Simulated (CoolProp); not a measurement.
A single-stage vapour-compression cycle with the fluid: evaporating at 292.15 K (dew point), condensing at 329.15 K (bubble point), superheat 10 K, subcooling 8 K, compressor efficiency 0.65, no pressure losses. The same conditions are run with several fluids, on thermodynamics alone (safety and materials aside).

Values from CoolProp's reference Helmholtz-energy equation of state of each fluid (isobutene: Lemmon 2005; R21: Platzer 1990; R113: Marx 1992; R115: Lemmon 2016; 1-butene: Lemmon 2005; R227EA: Lemmon 2016). The equations of Platzer and Polt are older, rougher fits.

```tsv
fluid	cooling COP	pressure ratio	discharge temperature (K)	refrigerating effect (kJ/kg)	volumetric capacity (kJ/m³)
isobutene	4.64	2.80	348.3	312	1900
R21	4.71	3.17	376.8	209	1320
R113	4.77	(withheld)	345.4	133	355
R115	4.04	(withheld)	340.3	73.1	(withheld)
1-butene	4.65	2.80	350.1	(withheld)	1860
R227EA	(withheld)	2.83	336.4	88.5	2520
```

**Question.** What belongs in the gaps?

**Answer.** 
- R113, pressure ratio: 3.77
- R115, pressure ratio: 2.46
- R115, volumetric capacity (kJ/m³): 4110
- 1-butene, refrigerating effect (kJ/kg): 315
- R227EA, cooling COP: 4.32
